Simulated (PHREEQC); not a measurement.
Part of a PHREEQC output (ion-association model, phreeqc.dat) (species under 1e-09 mol/kgw left out):

```
Initial solution 1.

-----------------------------Solution composition------------------------------

	Elements           Molality       Moles

	Cl                5.000e-03   5.000e-03
	Mg                1.500e-02   1.500e-02
	Mn(2)             5.100e-05   5.100e-05
	S(6)              1.505e-02   1.505e-02

----------------------------Description of solution----------------------------

                                       pH  =   2.519      Charge balance
                                       pe  =   4.000
    Specific Conductance (µS/cm,  25°C)  = 3376
                        Density (g/cm³)  =   0.99894
                               Volume (L)  =   1.00306
                        Activity of water  =   0.999
                 Ionic strength (mol/kgw)  =   4.252e-02
                       Mass of water (kg)  =   1.000e+00
                 Total alkalinity (eq/kg)  =  -5.000e-03
                       Temperature (°C)  =  25.00
                  Electrical balance (eq)  =   2.680e-12
 Percent error, 100*(Cat-|An|)/(Cat+|An|)  =   0.00
                               Iterations  =   8
                                  Total H  = 1.110174e+02
                                  Total O  = 5.556642e+01

----------------------------Distribution of species----------------------------

                                               Log       Log       Log    mole V
   Species          Molality    Activity  Molality  Activity     Gamma  cm³/mol

   H+              3.520e-03   3.028e-03    -2.453    -2.519    -0.065      0.00
   H2O             5.551e+01   9.994e-01     1.744    -0.000     0.000     18.07
Cl            5.000e-03
   Cl-             5.000e-03   4.123e-03    -2.301    -2.385    -0.084     18.24
   MnCl+           3.738e-07   3.119e-07    -6.427    -6.506    -0.079     -2.97
Mg            1.500e-02
   Mg+2            1.008e-02   5.076e-03    -1.996    -2.294    -0.298    -21.35
   MgSO4           4.918e-03   4.967e-03    -2.308    -2.304     0.004      5.84
Mn(2)         5.100e-05
   Mn+2            3.698e-05   1.857e-05    -4.432    -4.731    -0.299    -18.85
   MnSO4           1.365e-05   1.378e-05    -4.865    -4.861     0.004     22.54
   MnCl+           3.738e-07   3.119e-07    -6.427    -6.506    -0.079     -2.97
S(6)          1.505e-02
   SO4-2           8.639e-03   4.174e-03    -2.064    -2.379    -0.316     15.17
   MgSO4           4.918e-03   4.967e-03    -2.308    -2.304     0.004      5.84
   HSO4-           1.480e-03   1.229e-03    -2.830    -2.910    -0.081     40.44
   MnSO4           1.365e-05   1.378e-05    -4.865    -4.861     0.004     22.54

------------------------------Saturation indices-------------------------------

  Phase               SI** log IAP   log K(298 K,   1 atm)

  H2(g)           -13.09    -16.19   -3.10  H2
  H2O(g)           -1.50     -0.00    1.50  H2O
  Hausmannite     -47.07     13.96   61.03  Mn3O4
  Manganite       -18.52      6.82   25.34  MnOOH
  O2(g)           -57.11    -60.01   -2.89  O2
  Pyrochroite     -14.89      0.31   15.20  Mn(OH)2
  Pyrolusite      -28.04     13.34   41.38  MnO2:H2O

**For a gas, SI = log10(fugacity). Fugacity = pressure * phi / 1 atm.
  For ideal gases, phi = 1.
```

Question: What share of the S does its main species hold, and what mean charge does dissolved S carry?

Answer: SO4-2 holds 57 % of the S; over all its species the charge per S is -1.25.

No solid was allowed to form. Rows of some solids may be left out of the saturation table. The pe isn't typed and stays at its default of 4, so the indices of metals, sulfur and redox gases mean little.
